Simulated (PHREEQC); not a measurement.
Part of a PHREEQC output (ion-association model, wateq4f.dat) (species under 1e-09 mol/kgw left out):

```
Initial solution 1.

-----------------------------Solution composition------------------------------

	Elements           Molality       Moles

	Cl                7.700e-02   7.700e-02
	F                 2.320e-01   2.320e-01
	N(-3)             7.800e-02   7.800e-02

----------------------------Description of solution----------------------------

                                       pH  =   1.943      Charge balance
                                       pe  =   4.000
                        Activity of water  =   0.994
                 Ionic strength (mol/kgw)  =   9.176e-02
                       Mass of water (kg)  =   1.000e+00
                 Total alkalinity (eq/kg)  =  -2.310e-01
                       Temperature (°C)  =  25.00
                  Electrical balance (eq)  =   2.900e-13
 Percent error, 100*(Cat-|An|)/(Cat+|An|)  =   0.00
                               Iterations  =   9
                                  Total H  = 1.115554e+02
                                  Total O  = 5.550622e+01

----------------------------Distribution of species----------------------------

                                               Log       Log       Log    mole V
   Species          Molality    Activity  Molality  Activity     Gamma  cm³/mol

   H+              1.376e-02   1.140e-02    -1.861    -1.943    -0.082      0.00
   H2O             5.551e+01   9.940e-01     1.744    -0.003     0.000     18.07
Cl            7.700e-02
   Cl-             7.700e-02   5.933e-02    -1.114    -1.227    -0.113     (0)
F             2.320e-01
   HF              1.268e-01   1.295e-01    -0.897    -0.888     0.009     (0)
   H2F2            4.278e-02   4.370e-02    -1.369    -1.360     0.009     (0)
   F-              9.858e-03   7.572e-03    -2.006    -2.121    -0.115     (0)
   HF2-            4.898e-03   3.762e-03    -2.310    -2.425    -0.115     (0)
N(-3)         7.800e-02
   NH4+            7.800e-02   6.131e-02    -1.108    -1.212    -0.105     (0)
   NH3             3.064e-09   3.064e-09    -8.514    -8.514     0.000     (0)

------------------------------Saturation indices-------------------------------

  Phase               SI** log IAP   log K(298 K,   1 atm)

  H2(g)           -11.89    -15.04   -3.15  H2
  H2O(g)           -1.51     -0.00    1.51  H2O
  NH3(g)          -10.28     -8.51    1.77  NH3
  O2(g)           -59.42    -62.31   -2.89  O2

**For a gas, SI = log10(fugacity). Fugacity = pressure * phi / 1 atm.
  For ideal gases, phi = 1.
```

Question: What share of the F does its main species hold, and what mean charge does dissolved F carry?

Answer: HF holds 55 % of the F; over all its species the charge per F is -0.06.

Precipitation was switched off in this run. Complexes and solids missing from the database can't appear. wateq4f.dat counts part of the HF as a dimer, H2F2, which phreeqc.dat doesn't know; its constant is uncertain. Rows of some solids may be left out of the saturation table. The pe isn't typed and stays at its default of 4, so the indices of metals, sulfur and redox gases mean little.
